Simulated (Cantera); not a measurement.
Cantera with NASA thermochemical tables; ideal gases at 1 bar, condensed phases pure. Values are per mole of reaction as written; species without (g) are pure solids or liquids, kept so even where they would boil at 1 bar. VO: taken at fixed stoichiometry.

4 V2O5 + 6 NH3(g) ⇌ 6 NO2(g) + 9 H2(g) + 8 VO

```json
[
 {"T (K)": "300", "ΔH° (kJ)": "3229.2", "ΔS° (J/K)": "1251.5", "ΔG° (kJ)": "2853.8", "log10 K": "-496.87", "condensed phases": "V2O5(s), VO(s)"},
 {"T (K)": "1600", "ΔH° (kJ)": "[?]", "ΔS° (J/K)": "[?]", "ΔG° (kJ)": "[?]", "log10 K": "[?]", "condensed phases": "V2O5(l), VO(s)"},
 {"T (K)": "1650", "ΔH° (kJ)": "2991.7", "ΔS° (J/K)": "1024.7", "ΔG° (kJ)": "1301.0", "log10 K": "-41.19", "condensed phases": "V2O5(l), VO(s)"},
 {"T (K)": "1700", "ΔH° (kJ)": "2993.4", "ΔS° (J/K)": "1025.7", "ΔG° (kJ)": "1249.8", "log10 K": "-38.40", "condensed phases": "V2O5(l), VO(s)"},
 {"T (K)": "1750", "ΔH° (kJ)": "2995.4", "ΔS° (J/K)": "1026.8", "ΔG° (kJ)": "1198.5", "log10 K": "-35.77", "condensed phases": "V2O5(l), VO(s)"},
 {"T (K)": "1800", "ΔH° (kJ)": "2997.6", "ΔS° (J/K)": "1028.1", "ΔG° (kJ)": "1147.1", "log10 K": "-33.29", "condensed phases": "V2O5(l), VO(s)"},
 {"T (K)": "1850", "ΔH° (kJ)": "3000.1", "ΔS° (J/K)": "1029.4", "ΔG° (kJ)": "1095.7", "log10 K": "-30.94", "condensed phases": "V2O5(l), VO(s)"},
 {"T (K)": "1900", "ΔH° (kJ)": "3002.8", "ΔS° (J/K)": "1030.9", "ΔG° (kJ)": "1044.2", "log10 K": "-28.71", "condensed phases": "V2O5(l), VO(s)"},
 {"T (K)": "1950", "ΔH° (kJ)": "[?]", "ΔS° (J/K)": "[?]", "ΔG° (kJ)": "[?]", "log10 K": "[?]", "condensed phases": "V2O5(l), VO(s)"}
]
```

Task: Complete the blanks.

Result: 
- 1600, ΔH° (kJ): 2990.3
- 1600, ΔS° (J/K): 1023.8
- 1600, ΔG° (kJ): 1352.2
- 1600, log10 K: -44.15
- 1950, ΔH° (kJ): 3005.8
- 1950, ΔS° (J/K): 1032.4
- 1950, ΔG° (kJ): 992.6
- 1950, log10 K: -26.59
